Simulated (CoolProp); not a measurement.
100 sccm (0 °C, 1 atm) of nitrogen bubbles through liquid acetone at 289.7 K and leaves saturated at a total pressure of 0.15 MPa (ideal gas phase). Each further row changes one setting.

Values from CoolProp's reference Helmholtz-energy equation of state, Lemmon 2006. It is a short technical equation, of lower accuracy than the large ones.

```
case                      vapour pressure (kPa)  mole fraction of vapour  delivery (mg/min)  delivery (sccm)  change of delivery for a bath 1 K warmer (%)
------------------------  ---------------------  -----------------------  -----------------  ---------------  --------------------------------------------
as stated                                  21.1                    0.141                  …                …                                           5.5
bath temperature 294.7 K                   26.4                        …               55.4                …                                           5.5
total pressure 0.3 MPa                     21.1                        …                  …                …                                           5.1
```

### Question
Some entries are withheld; supply them.

### Answer

- as stated, delivery (mg/min): 42.4
- as stated, delivery (sccm): 16.4
- bath temperature 294.7 K, mole fraction of vapour: 0.176
- bath temperature 294.7 K, delivery (sccm): 21.4
- total pressure 0.3 MPa, mole fraction of vapour: 0.0703
- total pressure 0.3 MPa, delivery (mg/min): 19.6
- total pressure 0.3 MPa, delivery (sccm): 7.56
